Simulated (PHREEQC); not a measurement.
PHREEQC input (ion-association model, phreeqc.dat):

```
SOLUTION 1
  temp 20
  units mol/kgw
  pH 7 charge
  S(6) 0.0013
  K 0.0026
END
```

Output (species under 1e-12 mol/kgw left out):

```
Initial solution 1.

-----------------------------Solution composition------------------------------

	Elements           Molality       Moles

	K                 2.600e-03   2.600e-03
	S(6)              1.300e-03   1.300e-03

----------------------------Description of solution----------------------------

                                       pH  =   7.099      Charge balance
                                       pe  =   4.000
    Specific Conductance (µS/cm,  20°C)  = 329
                        Density (g/cm³)  =   0.99839
                               Volume (L)  =   1.00184
                        Activity of water  =   1.000
                 Ionic strength (mol/kgw)  =   3.867e-03
                       Mass of water (kg)  =   1.000e+00
                 Total alkalinity (eq/kg)  =  -3.939e-19
                       Temperature (°C)  =  20.00
                  Electrical balance (eq)  =  -3.109e-15
 Percent error, 100*(Cat-|An|)/(Cat+|An|)  =  -0.00
                               Iterations  =   4
                                  Total H  = 1.110124e+02
                                  Total O  = 5.551142e+01

----------------------------Distribution of species----------------------------

                                               Log       Log       Log    mole V
   Species          Molality    Activity  Molality  Activity     Gamma  cm³/mol

   OH-             9.198e-08   8.597e-08    -7.036    -7.066    -0.029     -4.30
   H+              8.465e-08   7.962e-08    -7.072    -7.099    -0.027      0.00
   H2O             5.551e+01   9.999e-01     1.744    -0.000     0.000     18.05
K             2.600e-03
   K+              2.584e-03   2.415e-03    -2.588    -2.617    -0.029      8.86
   KSO4-           1.635e-05   1.532e-05    -4.786    -4.815    -0.028     33.99
S(6)          1.300e-03
   SO4-2           1.284e-03   9.865e-04    -2.892    -3.006    -0.114     13.91
   KSO4-           1.635e-05   1.532e-05    -4.786    -4.815    -0.028     33.99
   HSO4-           7.337e-09   6.863e-09    -8.134    -8.163    -0.029     39.93

------------------------------Saturation indices-------------------------------

  Phase               SI** log IAP   log K(293 K,   1 atm)

  H2(g)           -22.24    -25.33   -3.09  H2
  H2O(g)           -1.63     -0.00    1.63  H2O
  O2(g)           -40.51    -43.37   -2.85  O2

**For a gas, SI = log10(fugacity). Fugacity = pressure * phi / 1 atm.
  For ideal gases, phi = 1.
```

Precipitation was switched off in this run. Rows of some solids may be left out of the saturation table. The pe isn't typed and stays at its default of 4, so the indices of metals, sulfur and redox gases mean little.
